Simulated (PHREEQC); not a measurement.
Part of a PHREEQC output (ion-association model, phreeqc.dat) (species under 1e-09 mol/kgw left out):

```
Initial solution 1.

-----------------------------Solution composition------------------------------

	Elements           Molality       Moles

	Ca                9.891e-04   9.891e-04
	Cl                1.714e-02   1.714e-02
	Cu(2)             1.317e-03   1.317e-03
	K                 1.024e-02   1.024e-02
	Li                6.699e-04   6.699e-04
	Mg                2.632e-04   2.632e-04
	Na                7.047e-02   7.047e-02
	Pb                8.353e-05   8.353e-05
	S(6)              3.540e-02   3.540e-02
	Zn                3.171e-04   3.171e-04

----------------------------Description of solution----------------------------

                                       pH  =   3.450
                                       pe  =   8.200
    Specific Conductance (µS/cm,  25°C)  = 8023
                        Density (g/cm³)  =   1.00236
                               Volume (L)  =   1.00383
                        Activity of water  =   0.998
                 Ionic strength (mol/kgw)  =   1.117e-01
                       Mass of water (kg)  =   1.000e+00
                 Total alkalinity (eq/kg)  =  -9.023e-04
                       Temperature (°C)  =  25.00
                  Electrical balance (eq)  =   2.715e-04
 Percent error, 100*(Cat-|An|)/(Cat+|An|)  =   0.17
                               Iterations  =   7
                                  Total H  = 1.110133e+02
                                  Total O  = 5.564783e+01

----------------------------Distribution of species----------------------------

                                               Log       Log       Log    mole V
   Species          Molality    Activity  Molality  Activity     Gamma  cm³/mol

   H+              4.322e-04   3.548e-04    -3.364    -3.450    -0.086      0.00
   H2O             5.551e+01   9.978e-01     1.744    -0.001     0.000     18.07
Ca            9.891e-04
   Ca+2            5.841e-04   2.212e-04    -3.234    -3.655    -0.422    -17.40
   CaSO4           4.038e-04   4.143e-04    -3.394    -3.383     0.011      7.50
   CaHSO4+         1.247e-06   9.663e-07    -5.904    -6.015    -0.111     (0)
Cl            1.714e-02
   Cl-             1.712e-02   1.299e-02    -1.766    -1.886    -0.120     18.36
   CuCl+           1.282e-05   9.760e-06    -4.892    -5.011    -0.118      0.97
   PbCl+           5.502e-06   4.264e-06    -5.260    -5.370    -0.111      8.11
   ZnCl+           2.513e-06   1.913e-06    -5.600    -5.718    -0.118    -14.11
   PbCl2           8.555e-08   8.778e-08    -7.068    -7.057     0.011     34.97
   CuCl2           6.635e-08   6.808e-08    -7.178    -7.167     0.011     31.02
   ZnCl2           2.536e-08   2.602e-08    -7.596    -7.585     0.011    102.03
   PbCl3-          1.168e-09   9.056e-10    -8.932    -9.043    -0.111     66.24
Cu(2)         1.317e-03
   Cu+2            7.193e-04   2.792e-04    -3.143    -3.554    -0.411    -25.92
   CuSO4           5.852e-04   6.005e-04    -3.233    -3.222     0.011     13.09
   CuCl+           1.282e-05   9.760e-06    -4.892    -5.011    -0.118      0.97
   CuCl2           6.635e-08   6.808e-08    -7.178    -7.167     0.011     31.02
   CuOH+           1.031e-08   7.851e-09    -7.987    -8.105    -0.118     (0)
K             1.024e-02
   K+              9.557e-03   7.226e-03    -2.020    -2.141    -0.121      9.25
   KSO4-           6.842e-04   5.348e-04    -3.165    -3.272    -0.107     34.39
Li            6.699e-04
   Li+             6.400e-04   5.052e-04    -3.194    -3.297    -0.103     -1.13
   LiSO4-          2.993e-05   2.323e-05    -4.524    -4.634    -0.110     (0)
Mg            2.632e-04
   Mg+2            1.348e-04   5.334e-05    -3.870    -4.273    -0.403    -21.10
   MgSO4           1.284e-04   1.317e-04    -3.892    -3.880     0.011      5.84
Na            7.047e-02
   Na+             6.694e-02   5.214e-02    -1.174    -1.283    -0.109     -1.07
   NaSO4-          3.522e-03   2.753e-03    -2.453    -2.560    -0.107     16.48
Pb            8.353e-05
   PbSO4           4.761e-05   4.885e-05    -4.322    -4.311     0.011     (0)
   Pb+2            2.285e-05   8.247e-06    -4.641    -5.084    -0.443    -14.81
   Pb(SO4)2-2      7.483e-06   2.700e-06    -5.126    -5.569    -0.443     (0)
   PbCl+           5.502e-06   4.264e-06    -5.260    -5.370    -0.111      8.11
   PbCl2           8.555e-08   8.778e-08    -7.068    -7.057     0.011     34.97
   PbCl3-          1.168e-09   9.056e-10    -8.932    -9.043    -0.111     66.24
S(6)          3.540e-02
   SO4-2           2.932e-02   1.053e-02    -1.533    -1.977    -0.445     15.65
   NaSO4-          3.522e-03   2.753e-03    -2.453    -2.560    -0.107     16.48
   KSO4-           6.842e-04   5.348e-04    -3.165    -3.272    -0.107     34.39
   CuSO4           5.852e-04   6.005e-04    -3.233    -3.222     0.011     13.09
   HSO4-           4.688e-04   3.634e-04    -3.329    -3.440    -0.111     40.55
   CaSO4           4.038e-04   4.143e-04    -3.394    -3.383     0.011      7.50
   ZnSO4           1.317e-04   1.351e-04    -3.880    -3.869     0.011     21.71
   MgSO4           1.284e-04   1.317e-04    -3.892    -3.880     0.011      5.84
   PbSO4           4.761e-05   4.885e-05    -4.322    -4.311     0.011     (0)
   Zn(SO4)2-2      3.206e-05   1.157e-05    -4.494    -4.937    -0.443    -11.17
   LiSO4-          2.993e-05   2.323e-05    -4.524    -4.634    -0.110     (0)
   Pb(SO4)2-2      7.483e-06   2.700e-06    -5.126    -5.569    -0.443     (0)
   CaHSO4+         1.247e-06   9.663e-07    -5.904    -6.015    -0.111     (0)
Zn            3.171e-04
   Zn+2            1.508e-04   5.473e-05    -3.822    -4.262    -0.440    -24.65
   ZnSO4           1.317e-04   1.351e-04    -3.880    -3.869     0.011     21.71
   Zn(SO4)2-2      3.206e-05   1.157e-05    -4.494    -4.937    -0.443    -11.17
   ZnCl+           2.513e-06   1.913e-06    -5.600    -5.718    -0.118    -14.11
   ZnCl2           2.536e-08   2.602e-08    -7.596    -7.585     0.011    102.03

------------------------------Saturation indices-------------------------------

  Phase               SI** log IAP   log K(298 K,   1 atm)

  Anglesite         0.73     -7.06   -7.79  PbSO4
  Gypsum           -1.05     -5.63   -4.58  CaSO4:2H2O
  H2(g)           -23.35    -26.45   -3.10  H2
  H2O(g)           -1.50     -0.00    1.50  H2O
  Halite           -4.74     -3.17    1.57  NaCl
  O2(g)           -36.59    -39.48   -2.89  O2
  Pb(OH)2          -6.34      1.81    8.15  Pb(OH)2
  Sylvite          -4.93     -4.03    0.90  KCl
  Zn(OH)2(e)       -8.86      2.64   11.50  Zn(OH)2

**For a gas, SI = log10(fugacity). Fugacity = pressure * phi / 1 atm.
  For ideal gases, phi = 1.
```

### Question
What share of the S does its main species hold, and what mean charge does dissolved S carry?

### Answer
SO4-2 holds 83 % of the S; over all its species the charge per S is -1.79.

Precipitation was switched off in this run. Saturation is exceeded, for instance for Anglesite; the values hold only as long as no solid forms. Species that the database lacks are ignored. Rows of some solids may be left out of the saturation table.
